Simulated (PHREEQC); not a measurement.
Ultrapure water in contact with air or piping: speciation

Model water analysis in mg/L, 20 °C, pH 6.4, pe -0.9:

| constituent | mg/L |
|---|---|
| Na | 0.00308 |
| K | 0.00737 |
| Ca | 0.0125 |
| Mg | 0.00313 |
| Cl | 0.0114 |
| S(6) as SO4 | 0.0121 |
| Alkalinity as HCO3 | 0.0373 |
| N(-3) as NH4 | 1.27e-05 |
| Ba | 0.00388 |
| Sr | 0.000629 |
| F | 0.000638 |
| Si as SiO2 | 1.57e-05 |
| B | 0.000279 |

Valence states are taken as typed.

Computed with PHREEQC (ion-association model, wateq4f.dat).

Each row changes one thing in this solution. Precipitation was switched off in this run.

| case | ionic strength (mol/kgw) | HCO3- (mol/kgw) | CO2 (mol/kgw) | CO3-2 (mol/kgw) | SI of Barite (BaSO4) | SI of Quartz (SiO2) |
|---|---|---|---|---|---|---|
| as made | 2.25e-6 | 9.93e-7 | 9.51e-7 | 1.06e-10 | -4.40 | -5.53 |
| all concentrations times 2 at the same typed pH | 4.10e-6 | ? | 1.53e-6 | 1.71e-10 | -3.80 | -5.23 |
| pH from 6.4 to 6.9 at the same alkalinity | 1.98e-6 | 6.83e-7 | 2.07e-7 | 2.30e-10 | -4.40 | -5.53 |
| Mg from 0.00313 to 0.00939 mg/L | ? | 9.93e-7 | ? | 1.06e-10 | -4.40 | -5.53 |
| Ba from 0.00388 to 0.0116 mg/L | 2.36e-6 | 9.93e-7 | 9.51e-7 | 1.06e-10 | -3.93 | -5.53 |
| pH from 6.4 to 5.5 at the same alkalinity | 5.02e-6 | 3.78e-6 | 2.87e-5 | 5.07e-11 | -4.41 | -5.53 |

**Question.** Some entries are withheld; supply them.

**Answer.** 
- all concentrations times 2 at the same typed pH, HCO3- (mol/kgw): 1.60e-6
- Mg from 0.00313 to 0.00939 mg/L, ionic strength (mol/kgw): 2.76e-6
- Mg from 0.00313 to 0.00939 mg/L, CO2 (mol/kgw): 9.50e-7

Complexes and solids missing from the database can't appear. SiF6-2 is the database's only silicon fluoride. Real BF4- forms and hydrolyses slowly; the run takes it at equilibrium.
